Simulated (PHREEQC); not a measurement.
Make-up at 25 °C: 5.3 mmol/kgw KOH, 0.31 mmol/kgw CO2, 0.5 mmol/kgw K3PO4 and 10 mmol/kgw HF. Closed to the air; pH follows from the charge balance.

Computed with PHREEQC (ion-association model, phreeqc.dat).

Precipitation was switched off in this run.

**Question.** Order these F species by the share of F that they hold, largest first: HF, HF2-, F-.

**Answer.** F- (66 %), HF (32 %), HF2- (1.6 %)

The pH is 3.45 and the ionic strength 0.00718 mol/kgw. Species that the database lacks are ignored.
